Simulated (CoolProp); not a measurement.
Vapour-liquid equilibrium of R125 (1) + CF3OCH3 (HFE-143m) (2) at 261.5 K; x and y are mole fractions of (1).

Computed with CoolProp (multi-fluid Helmholtz-energy mixture model, Lemmon 2005 and Akasaka 2012; pair parameters Bell 2016).

Question: Give the bubble pressure and the first vapour's composition at x = 0.05, 0.15, 0.55. Is there an azeotrope?

Answer: x = 0.05: 0.1786 MPa, y = 0.112; x = 0.15: 0.2045 MPa, y = 0.299; x = 0.55: 0.3183 MPa, y = 0.754. No azeotrope shows between x = 0.05 and 0.95.

The pair parameters rest on a limited set of measurements; away from them the model extrapolates.
